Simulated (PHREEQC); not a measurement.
Predominance of Ca at 25 °C: total Ca 0.0001 mol/kgw, in an inert sodium salt; pH is set by adding NaOH or an inert acid, and the ionic strength runs from 0.10 to 0.42 mol/kgw over the map. No CO2 enters from the air. The second axis is log10 of total P in mol/kgw; Ca is present as Ca, under 0.21 atm of O2. Solids allowed: Portlandite, Hydroxyapatite. Others were left out.  Each point names the form that holds most of the Ca.

All values are PHREEQC results (ion-association model, wateq4f.dat), not measurements.

```
log total P | pH from 1 to 9 in steps of 0.5
  -1.2 | A A A A A A A A A A A A C B B B B
 -1.62 | A A A A A A A A A A A A A B B B B
 -2.03 | A A A A A A A A A A A A A B B B B
 -2.45 | A A A A A A A A A A A A A B B B B
 -2.87 | A A A A A A A A A A A A A A B B B
 -3.28 | A A A A A A A A A A A A A A B B B
  -3.7 | A A A A A A A A A A A A A A A B B
 -4.12 | A A A A A A A A A A A A A A A A B
 -4.53 | A A A A A A A A A A A A A A A A A
 -4.95 | A A A A A A A A A A A A A A A A A
 -5.37 | A A A A A A A A A A A A A A A A A
 -5.78 | A A A A A A A A A A A A A A A A A
  -6.2 | A A A A A A A A A A A A A A A A A
```

Key: A = Ca+2, B = Hydroxyapatite (solid), C = CaHPO4 (aq).

Phases and species missing from the database can't appear, and slow reactions may keep a real system off this map. H3PO4, which wateq4f.dat lacks, is added to it with the constant of phreeqc.dat.
